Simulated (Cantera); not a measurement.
Feed: 1 mol Si, 0.68 mol H₂O, 2.7 mol H₂.

Equilibrium computed with Cantera from the NASA thermochemical tables; the gas is ideal and each condensed phase is pure. Candidate condensed phases: H₂O, Si, SiO₂; 18 gas species. Mutual solubility and eutectic melting of coexisting phases are not modelled. The tables hold silica as quartz up to 1696 K and as liquid above; real silica turns to tridymite and cristobalite and melts near 1996 K. Gases not in the tables: Si(OH)₄. The numbers say what is thermodynamically allowed, not how fast it happens.

Problem. What condenses at these points (T in °C, P in Pa): (827, 130000); (1077, 5.6); (1127, 42); (1327, 0.10); (827, 5.6); (1077, 18000)?

Solution. 
```json
[
 {"T (°C)": "827", "P in Pa": "130000", "condensed phases": "Si + SiO₂", "Si condensed (%)": "100.0"},
 {"T (°C)": "1077", "P in Pa": "5.6", "condensed phases": "Si", "Si condensed (%)": "32.0"},
 {"T (°C)": "1127", "P in Pa": "42", "condensed phases": "Si", "Si condensed (%)": "32.0"},
 {"T (°C)": "1327", "P in Pa": "0.10", "condensed phases": "gas only", "Si condensed (%)": "0.0"},
 {"T (°C)": "827", "P in Pa": "5.6", "condensed phases": "Si + SiO₂", "Si condensed (%)": "99.9"},
 {"T (°C)": "1077", "P in Pa": "18000", "condensed phases": "Si + SiO₂", "Si condensed (%)": "100.0"}
]
```
